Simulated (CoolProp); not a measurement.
A single-stage vapour-compression cycle with the fluid: evaporating at 193.15 K (dew point), condensing at 238.15 K (bubble point), superheat 8 K, subcooling 2 K, compressor efficiency 0.75, no pressure losses. The same conditions are run with several fluids, on thermodynamics alone (safety and materials aside).

The numbers come from the reference Helmholtz-energy equation of state of each fluid (R22: Kamei 1995; CHF3 (R23): Penoncello 2003; C2F6 (R116): Lemmon 2006; carbonyl sulfide: Lemmon 2006; hydrogen chloride: Thol 2018; CH3F (R41): Lemmon 2006) in CoolProp.

```
fluid              cooling COP  pressure ratio  discharge temperature (K)  refrigerating effect (kJ/kg)  volumetric capacity (kJ/m³)
-----------------  -----------  --------------  -------------------------  ----------------------------  ---------------------------
R22                       2.65            12.7                      335.1                           215                          116
CHF3 (R23)                2.53            7.45                      316.1                           187                          926
C2F6 (R116)               2.46            7.06                      258.0                          79.6                          623
carbonyl sulfide          2.60            9.77                      364.0                           282                          203
hydrogen chloride         2.46            6.84                      392.5                           372                         1120
CH3F (R41)                2.52            7.45                      353.2                           408                          794
```
